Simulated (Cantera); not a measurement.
Source: NASA polynomial tables (part measured, part estimated), evaluated in Cantera. Values are per mole of reaction as written; species without (g) are pure solids or liquids, kept so even where they would boil at 1 bar.

2 K2S ⇌ S2(g) + 4 K(g), with ΔH° = 1237.4 kJ and ΔS° = 638.9 J/K at 300 K.

How far is the shortcut ΔG° ≈ ΔH°(300 K) − T·ΔS°(300 K) from the full temperature-dependent value at 523, 623, 723, 823, 923, 1023, 1123, 1223, 1323 K?


```tsv
T (K)	shortcut (kJ)	full (kJ)	difference (kJ)	difference in log10 K	condensed phases
523	903.3	905.6	-2.3	0.23	K2S(s)
623	839.4	844.2	-4.8	0.40	K2S(s)
723	775.5	783.5	-8.0	0.58	K2S(s)
823	711.6	723.5	-11.9	0.75	K2S(s)
923	647.7	664.3	-16.5	0.93	K2S(s)
1023	583.9	606.2	-22.4	1.14	K2S(s)
1123	520.0	550.2	-30.2	1.40	K2S(s)
1223	456.1	495.7	-39.7	1.69	K2S(l)
1323	392.2	444.9	-52.7	2.08	K2S(l)
```
The shortcut ignores heat capacities and the phase changes listed.
